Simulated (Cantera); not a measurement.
An isothermal, constant-pressure homogeneous reactor starts with C2H6 : O2 : N2 = 0.015 : 0.02 : 1 (molar parts), equivalence ratio 2.6, at 1275 K and 3750 Torr. Integrator tolerance rtol = 1e-08.

Computed with Cantera and GRI-Mech 3.0 (53 species, 325 reactions). The temperature is held fixed by assumption; the heat of reaction is taken as removed at once.

### Question
What does this change do: O2 0.02 to 0.1 parts?

### Answer
```tsv
quantity	before	after
x(C2H6) at 30.0 s	2.54e-6 (gas-phase equilibrium <1e-12)	<1e-12 (gas-phase equilibrium <1e-12)
x(O2) at 30.0 s	<1e-12 (gas-phase equilibrium <1e-12)	0.0423 (gas-phase equilibrium 0.0422)
x(NO) at 30.0 s	<1e-12 (gas-phase equilibrium 3.66e-12)	7.83e-8 (gas-phase equilibrium 0.000161)
x(O) at 30.0 s	<1e-12 (gas-phase equilibrium <1e-12)	1.03e-8 (gas-phase equilibrium 1.03e-8)
x(H2O) at 30.0 s	0.0139 (gas-phase equilibrium 0.00652)	0.0401 (gas-phase equilibrium 0.0401)
```
